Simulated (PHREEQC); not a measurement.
PHREEQC input (ion-association model, phreeqc.dat):

```
SOLUTION 1
  temp 40
  units mmol/kgw
  pH 7 charge
  N(5) 50
  Pb 25
  C(4) 0.041
  Na 0.661
  S(6) 0.31
END
```

Output (species under 1e-10 mol/kgw left out):

```
Initial solution 1.

-----------------------------Solution composition------------------------------

	Elements           Molality       Moles

	C(4)              4.100e-05   4.100e-05
	N(5)              5.000e-02   5.000e-02
	Na                6.610e-04   6.610e-04
	Pb                2.500e-02   2.500e-02
	S(6)              3.100e-04   3.100e-04

----------------------------Description of solution----------------------------

                                       pH  =   4.984      Charge balance
                                       pe  =   4.000
    Specific Conductance (µS/cm,  40°C)  = 6539
                        Density (g/cm³)  =   0.99939
                               Volume (L)  =   1.00894
                        Activity of water  =   0.999
                 Ionic strength (mol/kgw)  =   6.469e-02
                       Mass of water (kg)  =   1.000e+00
                 Total alkalinity (eq/kg)  =   4.100e-05
                       Total CO2 (mol/kg)  =   4.100e-05
                       Temperature (°C)  =  40.00
                  Electrical balance (eq)  =   3.036e-17
 Percent error, 100*(Cat-|An|)/(Cat+|An|)  =   0.00
                               Iterations  =  11
                                  Total H  = 1.110125e+02
                                  Total O  = 5.565759e+01

----------------------------Distribution of species----------------------------

                                               Log       Log       Log    mole V
   Species          Molality    Activity  Molality  Activity     Gamma  cm³/mol

   H+              1.236e-05   1.038e-05    -4.908    -4.984    -0.076      0.00
   OH-             3.571e-09   2.817e-09    -8.447    -8.550    -0.103     -3.48
   H2O             5.551e+01   9.988e-01     1.744    -0.001     0.000     18.16
C(4)          4.100e-05
   CO2             2.746e-05   2.787e-05    -4.561    -4.555     0.006     35.16
   PbHCO3+         1.079e-05   8.650e-06    -4.967    -5.063    -0.096     (0)
   HCO3-           1.670e-06   1.352e-06    -5.777    -5.869    -0.092     25.83
   PbCO3           1.078e-06   1.094e-06    -5.967    -5.961     0.006     (0)
   NaHCO3          3.678e-10   3.733e-10    -9.434    -9.428     0.006      1.80
N(5)          5.000e-02
   NO3-            4.479e-02   3.505e-02    -1.349    -1.455    -0.106     30.87
   PbNO3+          5.210e-03   4.176e-03    -2.283    -2.379    -0.096     (0)
Na            6.610e-04
   Na+             6.608e-04   5.323e-04    -3.180    -3.274    -0.094     -0.54
   NaSO4-          1.630e-07   1.320e-07    -6.788    -6.879    -0.092     15.13
   NaHCO3          3.678e-10   3.733e-10    -9.434    -9.428     0.006      1.80
Pb            2.500e-02
   Pb+2            1.952e-02   8.054e-03    -1.710    -2.094    -0.384    -15.09
   PbNO3+          5.210e-03   4.176e-03    -2.283    -2.379    -0.096     (0)
   PbSO4           2.016e-04   2.047e-04    -3.695    -3.689     0.006     (0)
   Pb2OH+3         1.996e-05   2.724e-06    -4.700    -5.565    -0.865     (0)
   PbOH+           1.885e-05   1.511e-05    -4.725    -4.821    -0.096     (0)
   PbHCO3+         1.079e-05   8.650e-06    -4.967    -5.063    -0.096     (0)
   PbCO3           1.078e-06   1.094e-06    -5.967    -5.961     0.006     (0)
   Pb(SO4)2-2      1.176e-07   4.854e-08    -6.929    -7.314    -0.384     (0)
   Pb3(OH)4+2      1.219e-09   5.028e-10    -8.914    -9.299    -0.384     (0)
   Pb(OH)2         5.572e-10   5.656e-10    -9.254    -9.247     0.006     (0)
S(6)          3.100e-04
   PbSO4           2.016e-04   2.047e-04    -3.695    -3.689     0.006     (0)
   SO4-2           1.079e-04   4.519e-05    -3.967    -4.345    -0.378     16.74
   NaSO4-          1.630e-07   1.320e-07    -6.788    -6.879    -0.092     15.13
   Pb(SO4)2-2      1.176e-07   4.854e-08    -6.929    -7.314    -0.384     (0)
   HSO4-           8.043e-08   6.446e-08    -7.095    -7.191    -0.096     41.24

------------------------------Saturation indices-------------------------------

  Phase               SI** log IAP   log K(313 K,   1 atm)

  Anglesite         1.28     -6.44   -7.71  PbSO4
  Cerussite        -0.24    -13.20  -12.96  PbCO3
  CO2(g)           -2.93     -4.55   -1.63  CO2
  H2(g)           -18.05    -21.18   -3.13  H2
  H2O(g)           -1.14     -0.00    1.14  H2O
  O2(g)           -42.43    -45.41   -2.98  O2
  Pb(OH)2           0.21      7.87    7.66  Pb(OH)2

**For a gas, SI = log10(fugacity). Fugacity = pressure * phi / 1 atm.
  For ideal gases, phi = 1.
```

This is a speciation only: nothing precipitates in the calculation. Saturation is exceeded, for instance for Anglesite, Pb(OH)2; the values hold only as long as no solid forms. Complexes and solids missing from the database can't appear. Away from 25 °C the constants follow the database's enthalpies or fits; those with neither stay at their 25 °C values. Rows of some solids may be left out of the saturation table. The pe isn't typed and stays at its default of 4, so the indices of metals, sulfur and redox gases mean little. The printed conductance leaves out ions that have no diffusion coefficient in the database. Solids whose constants lack an enthalpy keep their 25 °C log K in the table.
